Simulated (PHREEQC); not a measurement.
PHREEQC input (ion-association model, phreeqc.dat):

```
SOLUTION 1
  temp 20
  units mol/kgw
  pH 7 charge
  Ba 0.0186
END
```

Output (species under 1e-08 mol/kgw left out):

```
Initial solution 1.

-----------------------------Solution composition------------------------------

	Elements           Molality       Moles

	Ba                1.860e-02   1.860e-02

----------------------------Description of solution----------------------------

                                       pH  =  12.627      Charge balance
                                       pe  =   4.000
    Specific Conductance (µS/cm,  20°C)  = 6949
                        Density (g/cm³)  =   1.00175
                               Volume (L)  =   1.00144
                        Activity of water  =   0.999
                 Ionic strength (mol/kgw)  =   5.311e-02
                       Mass of water (kg)  =   1.000e+00
                 Total alkalinity (eq/kg)  =   3.720e-02
                       Temperature (°C)  =  20.00
                  Electrical balance (eq)  =   1.388e-17
 Percent error, 100*(Cat-|An|)/(Cat+|An|)  =   0.00
                               Iterations  =   8
                                  Total H  = 1.110496e+02
                                  Total O  = 5.554342e+01

----------------------------Distribution of species----------------------------

                                               Log       Log       Log    mole V
   Species          Molality    Activity  Molality  Activity     Gamma  cm³/mol

   OH-             3.586e-02   2.900e-02    -1.445    -1.538    -0.092     -4.09
   H2O             5.551e+01   9.991e-01     1.744    -0.000     0.000     18.05
Ba            1.860e-02
   Ba+2            1.726e-02   7.709e-03    -1.763    -2.113    -0.350    -12.51
   BaOH+           1.344e-03   1.106e-03    -2.871    -2.956    -0.085     (0)

------------------------------Saturation indices-------------------------------

  Phase               SI** log IAP   log K(293 K,   1 atm)

  H2(g)           -33.29    -36.38   -3.09  H2
  H2O(g)           -1.63     -0.00    1.63  H2O
  O2(g)           -18.40    -21.26   -2.85  O2

**For a gas, SI = log10(fugacity). Fugacity = pressure * phi / 1 atm.
  For ideal gases, phi = 1.
```

This is a speciation only: nothing precipitates in the calculation. Species that the database lacks are ignored. Rows of some solids may be left out of the saturation table. The pe isn't typed and stays at its default of 4, so the indices of metals, sulfur and redox gases mean little.
